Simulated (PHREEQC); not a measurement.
Consider water at 25 °C with 0.069 mol HF, 0.00013 mol NH4F, 0.025 mol (NH4)2SiF6 and 0.0015 mol H3PO4 per kg of water. It is in equilibrium with CO2 at log p = -3.5 (atm). Otherwise closed; pH follows from the charge balance.

Equilibrium calculation in PHREEQC: ion-association model, phreeqc.dat.

This is a speciation only: nothing precipitates in the calculation.

Task: Order these F species by the share of F that they hold, largest first: SiF6-2, HF, HF2-, F-.

Result: SiF6-2 (68 %), HF (27 %), F- (3.1 %), HF2- (1.4 %)

The pH is 2.12 and the ionic strength 0.0842 mol/kgw. Complexes and solids missing from the database can't appear. SiF6-2 is the database's only silicon fluoride.
